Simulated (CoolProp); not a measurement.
The fluid at 376.4 K and 8.2 MPa flows at 2.3 m/s in a round tube of 20 mm bore and 0.25 µm roughness, fully developed (64/Re and Nu = 3.66 if laminar; Colebrook and Gnielinski if turbulent). The same conditions are run with several fluids, on thermodynamics alone (safety and materials aside).

Computed with CoolProp (reference Helmholtz-energy equation of state of each fluid (n-decane: Lemmon 2006; n-pentane: Thol 2019; R1234ze(E): Thol 2016; p-xylene: Zhou 2012; R124: de Vries 1995)).

Q: Rank n-decane, n-pentane, R1234ze(E), p-xylene, R124 by Reynolds number, highest first.

A: R1234ze(E) (457000), R124 (410000), n-pentane (261000), p-xylene (120000), n-decane (79400)

```
fluid       Darcy friction factor  pressure drop (Pa/m)  heat-transfer coefficient (W/(m² K))  mass flow (kg/h)
----------  ---------------------  --------------------  ------------------------------------  ----------------
n-decane                   0.0189                  1690                                  3060              1760
n-pentane                  0.0150                  1100                                  4110              1440
R1234ze(E)                 0.0135                  1650                                  3970              2400
p-xylene                   0.0174                  1830                                  3480              2070
R124                       0.0138                  2030                                  3650              2890
```

Transport values come from each fluid's own correlations; those of n-pentane, R1234ze(E), R124 are estimates that may be off by 10 % or more.
